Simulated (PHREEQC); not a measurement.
**Ultrapure water in contact with air or piping (model solution)**

Synthetic water in mg/kgw, 25 °C, pH 5.75, pe 12.3:

```json
[
 {"constituent": "Na", "mg/kgw": "0.0348"},
 {"constituent": "K", "mg/kgw": "0.0266"},
 {"constituent": "Ca", "mg/kgw": "0.0572"},
 {"constituent": "Mg", "mg/kgw": "0.0225"},
 {"constituent": "Cl", "mg/kgw": "0.0776"},
 {"constituent": "S(6) as SO4", "mg/kgw": "0.176"},
 {"constituent": "Alkalinity as HCO3", "mg/kgw": "0.0576"},
 {"constituent": "Ba", "mg/kgw": "0.000276"},
 {"constituent": "Si as SiO2", "mg/kgw": "0.00728"},
 {"constituent": "N(5) as NO3", "mg/kgw": "5e-05"},
 {"constituent": "O(0) (dissolved oxygen)", "mg/kgw": "0.000602"}
]
```

Valence states are taken as typed.

Computed with PHREEQC (ion-association model, wateq4f.dat).

**Question.** Give the saturation index SI = log(IAP/K) of Quartz (SiO2), Chalcedony (SiO2), SiO2(a) (SiO2), Barite (BaSO4), before anything precipitates. Which could form?

**Answer.** Quartz -2.94; Chalcedony -3.37; SiO2(a) -4.20; Barite -4.48. All of them are undersaturated.

A positive SI says that a solid can form, not how fast.
